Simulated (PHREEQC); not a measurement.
A solution holds 10 mmol/kgw CaCl2, 2.5 mmol/kgw NaF and 7.1 mmol/kgw KCl, at 25 °C. Closed to the air; pH follows from the charge balance.

The numbers come from PHREEQC with the ion-association model, phreeqc.dat.

Q: Give the saturation index SI = log(IAP/K) of Halite (NaCl), Fluorite (CaF2), Sylvite (KCl), before anything precipitates. Which could form?

A: Halite -5.90; Fluorite +2.93; Sylvite -4.78. Supersaturated: Fluorite. (pH 7.25.)

A positive SI says that a solid can form, not how fast.
